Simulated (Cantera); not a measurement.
An adiabatic, constant-pressure homogeneous reactor starts with C₂H₄ : O₂ : N₂ = 1 : 3 : 11.3 (molar parts), at 1200 K and 500000 Pa. Integrator tolerance rtol = 1e-08.

Model: GRI-Mech 3.0 (53 species, 325 reactions), integrated in Cantera. GRI-Mech 3.0 was tuned for natural gas; its chemistry of ethylene as a main component is partial and can be far from experiment.

Question: What does this change do: constant volume in place of constant pressure?

Answer: 
```json
[
 {"quantity": "time of steepest temperature rise", "before": "0.747 ms", "after": "0.742 ms"},
 {"quantity": "temperature at 0.600 s", "before": "2816 K", "after": "3060 K"},
 {"quantity": "equilibrium temperature", "before": "2816 K", "after": "3060 K"},
 {"quantity": "x(C₂H₄) at 0.600 s", "before": "<1e-12 (gas-phase equilibrium <1e-12)", "after": "<1e-12 (gas-phase equilibrium <1e-12)"},
 {"quantity": "x(O₂) at 0.600 s", "before": "0.0175 (gas-phase equilibrium 0.0175)", "after": "0.0200 (gas-phase equilibrium 0.0200)"},
 {"quantity": "x(O) at 0.600 s", "before": "0.00344 (gas-phase equilibrium 0.00344)", "after": "0.00539 (gas-phase equilibrium 0.00539)"},
 {"quantity": "x(C₂H₆) at 0.600 s", "before": "<1e-12 (gas-phase equilibrium <1e-12)", "after": "<1e-12 (gas-phase equilibrium <1e-12)"},
 {"quantity": "x(CH₄) at 0.600 s", "before": "<1e-12 (gas-phase equilibrium <1e-12)", "after": "<1e-12 (gas-phase equilibrium <1e-12)"},
 {"quantity": "x(NO) at 0.600 s", "before": "0.0103 (gas-phase equilibrium 0.0103)", "after": "0.0149 (gas-phase equilibrium 0.0149)"}
]
```
Above 3000 K some thermodynamic fits are extrapolated.

Question: What does this change do: pressure from 500000 Pa to 100000 Pa?

Answer: 
| quantity | before | after |
|---|---|---|
| time of steepest temperature rise | 0.747 ms | 0.433 ms |
| temperature at 0.600 s | 2816 K | 2709 K |
| equilibrium temperature | 2816 K | 2709 K |
| x(C₂H₄) at 0.600 s | <1e-12 (gas-phase equilibrium <1e-12) | <1e-12 (gas-phase equilibrium <1e-12) |
| x(O₂) at 0.600 s | 0.0175 (gas-phase equilibrium 0.0175) | 0.0214 (gas-phase equilibrium 0.0214) |
| x(O) at 0.600 s | 0.00344 (gas-phase equilibrium 0.00344) | 0.00553 (gas-phase equilibrium 0.00553) |
| x(C₂H₆) at 0.600 s | <1e-12 (gas-phase equilibrium <1e-12) | <1e-12 (gas-phase equilibrium <1e-12) |
| x(CH₄) at 0.600 s | <1e-12 (gas-phase equilibrium <1e-12) | <1e-12 (gas-phase equilibrium <1e-12) |
| x(NO) at 0.600 s | 0.0103 (gas-phase equilibrium 0.0103) | 0.00975 (gas-phase equilibrium 0.00975) |
